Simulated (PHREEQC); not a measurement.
Part of a PHREEQC output (ion-association model, phreeqc.dat) (species under 1e-09 mol/kgw left out):

```
Initial solution 1.

-----------------------------Solution composition------------------------------

	Elements           Molality       Moles

	K                 1.470e-03   1.470e-03
	N(-3)             1.300e-03   1.300e-03
	Na                1.240e-02   1.240e-02
	P                 4.900e-04   4.900e-04
	Si                6.200e-03   6.200e-03

----------------------------Description of solution----------------------------

                                       pH  =  11.739      Charge balance
                                       pe  =   4.000
    Specific Conductance (µS/cm,  25°C)  = 1867
                        Density (g/cm³)  =   0.99798
                               Volume (L)  =   1.00313
                        Activity of water  =   1.000
                 Ionic strength (mol/kgw)  =   1.497e-02
                       Mass of water (kg)  =   1.000e+00
                 Total alkalinity (eq/kg)  =   1.468e-02
                       Temperature (°C)  =  25.00
                  Electrical balance (eq)  =   4.386e-15
 Percent error, 100*(Cat-|An|)/(Cat+|An|)  =   0.00
                               Iterations  =   9
                                  Total H  = 1.110413e+02
                                  Total O  = 5.553927e+01

----------------------------Distribution of species----------------------------

                                               Log       Log       Log    mole V
   Species          Molality    Activity  Molality  Activity     Gamma  cm³/mol

   OH-             6.296e-03   5.551e-03    -2.201    -2.256    -0.055     -4.01
   H2O             5.551e+01   9.995e-01     1.744    -0.000     0.000     18.07
K             1.470e-03
   K+              1.469e-03   1.296e-03    -2.833    -2.887    -0.054      9.09
   KHPO4-          5.820e-07   5.172e-07    -6.235    -6.286    -0.051     38.21
N(-3)         1.300e-03
   NH3             1.295e-03   1.300e-03    -2.888    -2.886     0.001     24.42
   NH4+            4.737e-06   4.157e-06    -5.325    -5.381    -0.057     18.04
Na            1.240e-02
   Na+             1.240e-02   1.099e-02    -1.907    -1.959    -0.052     -1.35
   NaHPO4-         4.933e-06   4.384e-06    -5.307    -5.358    -0.051     34.55
P             4.900e-04
   HPO4-2          3.303e-04   2.046e-04    -3.481    -3.689    -0.208      7.05
   PO4-3           1.542e-04   5.062e-05    -3.812    -4.296    -0.484    -22.48
   NaHPO4-         4.933e-06   4.384e-06    -5.307    -5.358    -0.051     34.55
   KHPO4-          5.820e-07   5.172e-07    -6.235    -6.286    -0.051     38.21
   H2PO4-          6.761e-09   6.008e-09    -8.170    -8.221    -0.051     33.31
Si            6.200e-03
   H3SiO4-         5.828e-03   5.150e-03    -2.234    -2.288    -0.054     28.06
   H2SiO4-2        3.082e-04   1.922e-04    -3.511    -3.716    -0.205     (0)
   H4SiO4          6.344e-05   6.366e-05    -4.198    -4.196     0.001     52.08

------------------------------Saturation indices-------------------------------

  Phase               SI** log IAP   log K(298 K,   1 atm)

  Chalcedony       -0.64     -4.20   -3.55  SiO2
  H2(g)           -31.53    -34.63   -3.10  H2
  H2O(g)           -1.50     -0.00    1.50  H2O
  NH3(g)           -4.68     -2.89    1.80  NH3
  O2(g)           -20.23    -23.12   -2.89  O2
  Quartz           -0.22     -4.20   -3.98  SiO2
  SiO2(a)          -1.48     -4.20   -2.71  SiO2

**For a gas, SI = log10(fugacity). Fugacity = pressure * phi / 1 atm.
  For ideal gases, phi = 1.
```

### Question
What share of the Si does its main species hold, and what mean charge does dissolved Si carry?

### Answer
H3SiO4- holds 94 % of the Si; over all its species the charge per Si is -1.04.

This is a speciation only: nothing precipitates in the calculation. Species that the database lacks are ignored. Rows of some solids may be left out of the saturation table. The pe isn't typed and stays at its default of 4, so the indices of metals, sulfur and redox gases mean little. The printed conductance leaves out ions that have no diffusion coefficient in the database.
